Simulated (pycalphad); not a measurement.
Effect of B content in Ti-B

Computed with pycalphad from the COST 507 light-alloy database (1999), at 1 atm. The database dates from 1999; later assessments differ in places, in temperatures and in the compounds included. Phase fractions are per mole of atoms.

| alloy | liquidus (°C) | first solid | solidus (°C) | phases at 1252 °C |
|---|---|---|---|---|
| Ti-19.85B (at.%) | 1739 | BM | 1541 | bcc 0.61, BM 0.39 |
| Ti-59.55B (at.%) | ? | B2M | ? | ? |
| Ti-79.4B (at.%) | 2975 | B2M | 2059 | B2M 0.62, β-boron 0.38 |

Problem. What belongs in the gaps?

Solution. 
- Ti-59.55B (at.%), liquidus (°C): 3138
- Ti-59.55B (at.%), solidus (°C): 2201
- Ti-59.55B (at.%), phases at 1252 °C: B4M3 0.75, B2M 0.25

Database names, with the compositions (at.%) that they take in these runs: BM: Ti 50 B 50; B2M: B 67 Ti 33; B4M3: B 57 Ti 43.
